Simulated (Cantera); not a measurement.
A closed system holds: 1 mol CF4, at 120 Pa.

Method: chemical equilibrium by Gibbs-energy minimisation in Cantera with the NASA 1993 tables (ideal gas, pure condensed phases). Candidate condensed phases: C; 13 gas species. Gases not in the tables: C2F6 and larger saturated fluorocarbons. Kinetics and transport are ignored. All values below are at 2350 K.

Base state: F 0.747, CF2 0.232, CF 0.0149, CF4 0.00384, CF3 0.00179, C3 3.44e-5, C 1.54e-5, C2F2 1.24e-5 (mole fractions); condensed: C(graphite).

Question: What changes in the equilibrium state with this change: pressure from 120 Pa to 16.0 Pa?

Answer: 
```
species            before     after
----------------  -------  --------
F                   0.747     0.933
CF2                 0.232    0.0482
CF                 0.0149    0.0186
CF4               0.00384   2.21e-5
CF3               0.00179   6.20e-5
C                 1.54e-5  0.000116
C(graphite), mol    0.189     0.741
```
